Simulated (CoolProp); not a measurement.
CHF3 (R23) at 399.85 K and 15.3 MPa flows at 4.6 m/s in a round tube of 20 mm bore and 0.25 µm roughness, fully developed (64/Re and Nu = 3.66 if laminar; Colebrook and Gnielinski if turbulent). Each further row changes one setting.

Values from CoolProp's reference Helmholtz-energy equation of state, Penoncello 2003.

| case | Reynolds number | Darcy friction factor | pressure drop (Pa/m) | heat-transfer coefficient (W/(m² K)) | mass flow (kg/h) |
|---|---|---|---|---|---|
| as stated | 1250000 | 0.0115 | 2830 | 4370 | 2410 |
| velocity 9.2 m/s | 2500000 | 0.0105 | 10300 | 7980 | 4830 |
| diameter 40 mm | 2500000 | 0.0103 | 1260 | 3900 | 9650 |

Viscosity comes from a separate model (Shan 2000). Thermal conductivity comes from a separate model (Shan 2000).
